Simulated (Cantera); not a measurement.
Reactions in the system C-Cl-Ti

Source: NASA polynomial tables (part measured, part estimated), evaluated in Cantera. Values are per mole of reaction as written; species without (g) are pure solids or liquids, kept so even where they would boil at 1 bar.

2 TiCl₂ + CCl₄(g) = 2 TiCl₄ + C

| T (K) | ΔH° (kJ) | ΔS° (J/K) | ΔG° (kJ) | log10 K |
|---|---|---|---|---|
| 300 | -481.5 | 26.3 | -489.3 | 85.20 |
| 425 | -472.8 | 50.5 | -494.3 | 60.75 |
| 435 | -472.2 | 52.0 | -494.8 | 59.41 |
| 445 | -471.5 | 53.4 | -495.3 | 58.14 |
| 455 | -470.9 | 54.8 | -495.9 | 56.92 |
| 465 | -470.3 | 56.2 | -496.4 | 55.76 |
| 475 | -469.7 | 57.5 | -497.0 | 54.65 |
| 485 | -469.1 | 58.7 | -497.6 | 53.59 |
| 495 | -468.5 | 60.0 | -498.2 | 52.57 |
| 505 | -467.9 | 61.2 | -498.8 | 51.59 |
| 515 | -467.3 | 62.3 | -499.4 | 50.65 |
| 525 | -466.7 | 63.4 | -500.0 | 49.75 |
